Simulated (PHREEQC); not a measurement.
Predominance of Cd at 25 °C: total Cd 3e-05 mol/kgw, in an inert sodium salt; pH is set by adding NaOH or an inert acid, and the ionic strength runs from 0.10 to 0.49 mol/kgw over the map. No CO2 enters from the air. The second axis is log10 of total C(4) in mol/kgw; Cd is present as Cd, under 0.21 atm of O2. Solids allowed: Cd(OH)2, Otavite. Others were left out.  Each point names the form that holds most of the Cd.

All values are PHREEQC results (ion-association model, wateq4f.dat), not measurements.

```
log total C(4) | pH from 2 to 12 in steps of 0.83
    -1 | a  a  a  a  a  b  b  b  b  b  b  b  c
  -1.5 | a  a  a  a  a  b  b  b  b  b  b  b  c
    -2 | a  a  a  a  a  b  b  b  b  b  b  b  c
  -2.5 | a  a  a  a  a  a  b  b  b  b  b  b  c
    -3 | a  a  a  a  a  a  b  b  b  b  b  c  c
  -3.5 | a  a  a  a  a  a  a  b  b  b  b  c  c
    -4 | a  a  a  a  a  a  a  b  b  b  b  c  c
  -4.5 | a  a  a  a  a  a  a  a  b  b  c  c  c
    -5 | a  a  a  a  a  a  a  a  a  a  c  c  c
  -5.5 | a  a  a  a  a  a  a  a  a  c  c  c  c
    -6 | a  a  a  a  a  a  a  a  a  c  c  c  c
  -6.5 | a  a  a  a  a  a  a  a  a  c  c  c  c
    -7 | a  a  a  a  a  a  a  a  a  c  c  c  c
```

Key: a = Cd+2, b = Otavite (solid), c = Cd(OH)2 (solid).

Phases and species missing from the database can't appear, and slow reactions may keep a real system off this map.
